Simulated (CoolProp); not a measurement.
The fluid at 298.15 K and 0.224 MPa flows at 1.3 m/s in a round tube of 6 mm bore and 1.5 µm roughness, fully developed (64/Re and Nu = 3.66 if laminar; Colebrook and Gnielinski if turbulent). The same conditions are run with several fluids, on thermodynamics alone (safety and materials aside).

The numbers come from the reference Helmholtz-energy equation of state of each fluid (dry air: Lemmon 2000; R1234yf: Lemmon 2022; C3F8 (R218): Lemmon 2006) in CoolProp. Blends and air are pseudo-pure fits.

Problem. Rank dry air, R1234yf, C3F8 (R218) by Reynolds number, highest first.

Solution. C3F8 (R218) (11400), R1234yf (6820), dry air (1110)

| fluid | Darcy friction factor | pressure drop (Pa/m) | heat-transfer coefficient (W/(m² K)) | mass flow (kg/h) |
|---|---|---|---|---|
| dry air | 0.0578 | 21.3 | 16.0 | 0.347 |
| R1234yf | 0.0346 | 52.8 | 53.3 | 1.44 |
| C3F8 (R218) | 0.0303 | 76.1 | 72.9 | 2.36 |

Transport values come from each fluid's own correlations; those of R1234yf, C3F8 (R218) are estimates that may be off by 10 % or more.
